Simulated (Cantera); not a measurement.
Charge: 1 mol Ti, 0.77 mol NH3, 430 mol H2, held at 0.300 Torr.

Method: chemical equilibrium by Gibbs-energy minimisation in Cantera with the NASA 1993 tables (ideal gas, pure condensed phases). Candidate condensed phases: Ti, TiN; 10 gas species. Mutual solubility and eutectic melting of coexisting phases are not modelled. TiN: taken at fixed stoichiometry. Condensed phases not in the tables: Ti2N, N, O or C dissolved in the metal. Rates play no part.

log p: log10 of the partial pressure in bar; n: condensed amount in mol.

```tsv
T (K)	log p H2	log p H	log p Ti	log p N2	n Ti(β)	n TiN(s)
1325	-3.40	-7.49	-11.09	<-15	0.230	0.770
1375	-3.40	___	___	<-15	0.230	0.770
1425	-3.40	-6.87	-9.81	-14.88	0.230	0.770
1475	-3.40	-6.59	-9.24	-14.04	0.229	0.770
1525	-3.40	-6.33	-8.71	-13.26	0.228	0.770
1575	-3.40	___	___	___	0.223	0.770
1625	-3.40	-5.85	-7.74	-11.85	0.210	0.770
1675	-3.40	-5.64	-7.30	-11.20	0.176	0.770
1725	-3.40	-5.43	-6.89	-10.60	0.0892	0.770
1775	-3.40	-5.24	-6.67	-9.67	0	0.770
1825	-3.41	-5.06	-6.66	-8.42	0	0.762
```

Q: Some entries are withheld; supply them.

A: 
- 1375, log p H: -7.16
- 1375, log p Ti: -10.42
- 1575, log p H: -6.08
- 1575, log p Ti: -8.21
- 1575, log p N2: -12.53
